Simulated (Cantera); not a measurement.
## Adiabatic ignition

An adiabatic, constant-pressure homogeneous reactor starts with C₂H₄ : O₂ : N₂ = 1 : 1.76 : 9.88 (molar parts), equivalence ratio 1.7, at 1550 K and 800000 Pa.

Detailed kinetics in Cantera: GRI-Mech 3.0 (53 species, 325 reactions). GRI-Mech 3.0 was tuned for natural gas; its chemistry of ethylene as a main component is partial and can be far from experiment.

| t (s) | T (K) | x C₂H₄ | x O₂ | x N₂O | x OH | x C₂H | x NO₂ | x HCO |
|---|---|---|---|---|---|---|---|---|
| 1.00e-6 | 1550 | 0.0791 | 0.139 | 1.36e-12 | 2.20e-8 | <1e-12 | <1e-12 | 8.85e-9 |
| 5.01e-6 | 1958 | 0.0231 | 0.0766 | 8.12e-8 | 0.00131 | 1.70e-5 | 2.90e-9 | 0.000211 |
| 2.51e-5 | 2718 | <1e-12 | 0.000143 | 8.14e-8 | 0.00285 | <1e-12 | 1.59e-8 | 7.26e-7 |
| 0.000126 | 2738 | <1e-12 | 7.34e-5 | 8.06e-8 | 0.00210 | <1e-12 | 1.57e-8 | 5.50e-7 |
| 0.000632 | 2737 | <1e-12 | 7.23e-5 | 8.64e-8 | 0.00209 | <1e-12 | 2.04e-8 | 5.49e-7 |
| 0.00317 | 2737 | <1e-12 | 7.20e-5 | 8.88e-8 | 0.00208 | <1e-12 | 2.20e-8 | 5.48e-7 |
| 0.0159 | 2737 | <1e-12 | 7.20e-5 | 8.88e-8 | 0.00208 | <1e-12 | 2.20e-8 | 5.48e-7 |
| 0.0796 | 2737 | <1e-12 | 7.20e-5 | 8.88e-8 | 0.00208 | <1e-12 | 2.20e-8 | 5.48e-7 |
| 0.399 | 2737 | <1e-12 | 7.20e-5 | 8.88e-8 | 0.00208 | <1e-12 | 2.20e-8 | 5.48e-7 |
| 2.00 | 2737 | <1e-12 | 7.20e-5 | 8.88e-8 | 0.00208 | <1e-12 | 2.20e-8 | 5.48e-7 |
x: mole fraction; the columns are a selection and need not sum to one.

- time of steepest temperature rise = 5.65 µs
- temperature at 2.00 s = 2737 K
- equilibrium temperature = 2737 K
- x(C₂H₄) at 2.00 s = <1e-12 (gas-phase equilibrium <1e-12)
- x(O₂) at 2.00 s = 7.20e-5 (gas-phase equilibrium 7.20e-5)
- x(N₂O) at 2.00 s = 8.88e-8 (gas-phase equilibrium 8.88e-8)
